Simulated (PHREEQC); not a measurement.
0.045 g of hydrous ferric oxide (600 m²/g; 0.2 weak and 0.005 strong sites per Fe, Dzombak-Morel constants, diffuse double layer) in 1 kg of water with 0.1 mol/kgw of an inert sodium salt and 0.0077 mmol/kgw CdCl2, at 25 °C; the pH is set by adding NaOH or the inert anion's acid. O2 is buffered at 0.21 atm. CO2 from the air is kept out. Precipitation was switched off in this run.

Computed with PHREEQC (ion-association model, wateq4f.dat).

### Question
Predict Cd sorbed (%), surface charge σ (C/m²) at pH = 4.33, 5.67, 7, 9.

### Answer
| pH | Cd sorbed (%) | surface charge σ (C/m²) |
|---|---|---|
| 4.33 | 0.0 | 0.291 |
| 5.67 | 1.2 | 0.142 |
| 7 | 30.6 | 0.047 |
| 9 | 99.4 | -0.028 |

Complexes and solids missing from the database can't appear. The oxide is taken as insoluble; below pH 4 it would dissolve.
